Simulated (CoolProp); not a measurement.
Saturated liquid density (kg/m³) of CF3OCH3 (HFE-143m): the reference equation beside estimates from Tc = 377.9 K, pc = 36.45 bar, ω = 0.289. Rackett uses Z = 0.29056 − 0.08775 ω.

Values from CoolProp's reference Helmholtz-energy equation of state, Akasaka 2012.

| T (K) | reference | Rackett | van der Waals | Redlich-Kwong | Soave-Redlich-Kwong |
|---|---|---|---|---|---|
| 296.7 | ___ | 1029 | 608.6 | 864.1 | 911.7 |
| 303.8 | 1073 | 1007 | 595.3 | 840.1 | 887.6 |
| 310.9 | 1047 | ___ | 581.2 | 814.7 | 861.8 |
| 318 | 1021 | 958.5 | 566.3 | 787.9 | 834.2 |
| 325 | 992.8 | 932.7 | 550.7 | 759.8 | 805.0 |
| 332.1 | 962.3 | 904.6 | 533.7 | 729.3 | 772.9 |
| 339.2 | 928.9 | 874.3 | 515.4 | 696.4 | 737.8 |
| 346.3 | ___ | 840.9 | 495.2 | 660.5 | 699.0 |
| 353.4 | 850.1 | 803.3 | 472.6 | 620.6 | 655.3 |

Fill in the missing entries.


- 296.7, reference: 1097
- 310.9, Rackett: 983.3
- 346.3, reference: 892.0

Absolute difference from the reference over all 9 rows, mean and median: Rackett 6.0 and 6.1 %, van der Waals 44.5 and 44.5 %, Redlich-Kwong 23.7 and 23.5 %, Soave-Redlich-Kwong 19.3 and 18.9 %.
